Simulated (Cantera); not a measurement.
What does this Cantera script print?

```python
import numpy as np
import cantera as ct

gas = ct.Solution("gri30.yaml")
gas.TPX = 1000, 2000000, {'C2H4': 0.017, 'O2': 0.011, 'N2': 1}
reactor = ct.IdealGasConstPressureReactor(gas, energy="off", clone=False)
net = ct.ReactorNet([reactor])
net.rtol, net.atol = 1e-08, 1e-18
show = ['C2H4', 'O2', 'CH2CO', 'N2O', 'CH3', 'NO']
times = np.geomspace(0.0007, 200, 13)

steps = ct.SolutionArray(gas, extra=["t"])
rows = []
print(f"{'t/s':>10s}{'T/K':>9s}{'P/Pa':>11s}" + "".join(f"{s:>11s}" for s in show))
for t in times:
    while net.time < t:
        t_next = net.step()
        steps.append(gas.state, t=t_next)
    rows.append([np.interp(t, steps.t, y) for y in (steps.T, steps.P, *steps(*show).X.T)])
    print(f"{t:10.3e}{rows[-1][0]:9.1f}{rows[-1][1]:11.4g}" + "".join(f"{x:11.3e}" for x in rows[-1][2:]))
rate = np.gradient(steps.T, steps.t)
print("integrator steps:", len(steps.t))
if steps.T.max() > steps.T[0] + 200:
    print(f"time of steepest temperature rise: {steps.t[rate.argmax()]:.4e} s")
gas.TPX = 1000, 2000000, {'C2H4': 0.017, 'O2': 0.011, 'N2': 1}
gas.equilibrate("TP")
print(f"equilibrium (TP): T = {gas.T:.1f} K  " + "  ".join(f"{s} {gas[s].X[0]:.3e}" for s in show))
```

It prints:

```
       t/s      T/K       P/Pa       C2H4         O2      CH2CO        N2O        CH3         NO
 7.000e-04   1000.0      2e+06  1.654e-02  1.070e-02  2.153e-14  1.222e-17  2.393e-15  1.711e-27
 1.994e-03   1000.0      2e+06  1.654e-02  1.070e-02  6.838e-14  3.562e-17  2.584e-15  5.481e-27
 5.681e-03   1000.0      2e+06  1.654e-02  1.070e-02  2.131e-13  1.083e-16  2.931e-15  1.767e-26
 1.618e-02   1000.0      2e+06  1.654e-02  1.070e-02  7.255e-13  3.706e-16  4.088e-15  6.536e-26
 4.610e-02   1000.0      2e+06  1.654e-02  1.070e-02  3.325e-12  1.745e-15  9.292e-15  3.492e-25
 1.313e-01   1000.0      2e+06  1.654e-02  1.070e-02  3.684e-11  1.998e-14  6.773e-14  4.573e-24
 3.742e-01   1000.0      2e+06  8.643e-03  8.502e-07  1.105e-03  3.608e-09  4.093e-07  9.602e-13
 1.066e+00   1000.0      2e+06  8.628e-03  7.727e-09  9.849e-04  3.536e-09  1.706e-08  1.940e-13
 3.037e+00   1000.0      2e+06  8.596e-03  2.614e-13  7.538e-04  3.338e-09  1.536e-08  6.593e-14
 8.651e+00   1000.0      2e+06  8.526e-03  6.665e-18  3.824e-04  2.839e-09  1.110e-08  8.439e-14
 2.464e+01   1000.0      2e+06  8.418e-03  4.102e-18  7.290e-05  1.797e-09  6.630e-09  1.958e-13
 7.021e+01   1000.0      2e+06  8.293e-03  1.112e-18  1.274e-06  4.931e-10  5.614e-09  3.565e-13
 2.000e+02   1000.0      2e+06  8.162e-03  3.711e-20  7.312e-08  1.252e-11  5.973e-09  2.696e-14
integrator steps: 2505
equilibrium (TP): T = 1000.0 K  C2H4 4.882e-06  O2 2.198e-27  CH2CO 1.216e-09  N2O 1.438e-21  CH3 1.046e-09  NO 3.549e-18
```

Detailed kinetics in Cantera: GRI-Mech 3.0 (53 species, 325 reactions). GRI-Mech 3.0 was tuned for natural gas; its chemistry of ethylene as a main component is partial and can be far from experiment. GRI-Mech 3.0 stops at C3 and has no aromatics, soot or wall deposition, so with more carbon than oxygen in the feed, carbon stays in small species such as C2H2 where larger ones or solid carbon would form. The pressure lies above the range GRI-Mech 3.0 was tuned for (to about 10 atm).
